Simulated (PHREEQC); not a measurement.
0.98 g of hydrous ferric oxide (600 m²/g; 0.2 weak and 0.005 strong sites per Fe, Dzombak-Morel constants, diffuse double layer) in 1 kg of water with 0.005 mol/kgw of an inert sodium salt and 0.0011 mol/kgw NaF and 6.3e-06 mol/kgw PbCl2, at 25 °C; the pH is set by adding NaOH or the inert anion's acid. O2 is buffered at 0.21 atm. CO2 from the air is kept out. No solid was allowed to form.

The series has 17 steps of pH, from 3 to 11.

Computed with PHREEQC (ion-association model, wateq4f.dat).

### Question
Near which pH is half of the F sorbed, and on which side is more sorbed?

### Answer
Near pH 6.3, with more sorbed at lower pH.

### Question
Near which pH is half of the Pb sorbed, and on which side is more sorbed?

### Answer
Near pH 3.6, with more sorbed at higher pH.

The oxide is taken as insoluble; below pH 4 it would dissolve.
